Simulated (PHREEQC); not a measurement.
Acid mine or pickling water (model solution)

Model water analysis in mmol/kgw, 20 °C, pH 2.28, pe 10.3:

```json
[
 {"constituent": "Na", "mmol/kgw": "30.1"},
 {"constituent": "K", "mmol/kgw": "0.499"},
 {"constituent": "Ca", "mmol/kgw": "7.57"},
 {"constituent": "Mg", "mmol/kgw": "2.45"},
 {"constituent": "Cl", "mmol/kgw": "11.9"},
 {"constituent": "S(6)", "mmol/kgw": "12.2"},
 {"constituent": "Si", "mmol/kgw": "0.0112"},
 {"constituent": "Mn(2)", "mmol/kgw": "0.0245"}
]
```

Valence states are taken as typed.

All values are PHREEQC results (ion-association model, phreeqc.dat), not measurements.

Task: Give the saturation index SI = log(IAP/K) of Halite (NaCl), Gypsum (CaSO4:2H2O), SiO2(a) (SiO2), Chalcedony (SiO2), Quartz (SiO2), before anything precipitates. Which could form?

Result: Halite -5.20; Gypsum -0.45; SiO2(a) -2.19; Chalcedony -1.33; Quartz -0.89. All of them are undersaturated. (pH 2.28.)

A positive SI says that a solid can form, not how fast.
